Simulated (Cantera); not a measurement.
Cantera with NASA thermochemical tables; ideal gases at 1 bar, condensed phases pure. Values are per mole of reaction as written; species without (g) are pure solids or liquids, kept so even where they would boil at 1 bar.

2 Li3N + Li2O + 4 H2O2(g) ⇌ N2O(g) + 8 LiOH

```csv
T (K),ΔH° (kJ),ΔS° (J/K),ΔG° (kJ),log10 K,condensed phases
598,___,___,___,___,"Li3N(s), Li2O(s), LiOH(s)"
698,___,___,___,___,"Li3N(s), Li2O(s), LiOH(s)"
798,___,___,___,___,"Li3N(s), Li2O(s), LiOH(l)"
898,___,___,___,___,"Li3N(s), Li2O(s), LiOH(l)"
998,-2076.2,-185.5,-1891.1,98.98,"Li3N(s), Li2O(s), LiOH(l)"
```

Question: What belongs in the gaps?

Answer: 
- 598, ΔH° (kJ): -2299.5
- 598, ΔS° (J/K): -480.1
- 598, ΔG° (kJ): -2012.4
- 598, log10 K: 175.78
- 698, ΔH° (kJ): -2290.1
- 698, ΔS° (J/K): -465.6
- 698, ΔG° (kJ): -1965.1
- 698, log10 K: 147.06
- 798, ΔH° (kJ): -2108.2
- 798, ΔS° (J/K): -221.5
- 798, ΔG° (kJ): -1931.5
- 798, log10 K: 126.43
- 898, ΔH° (kJ): -2090.9
- 898, ΔS° (J/K): -201.0
- 898, ΔG° (kJ): -1910.4
- 898, log10 K: 111.12
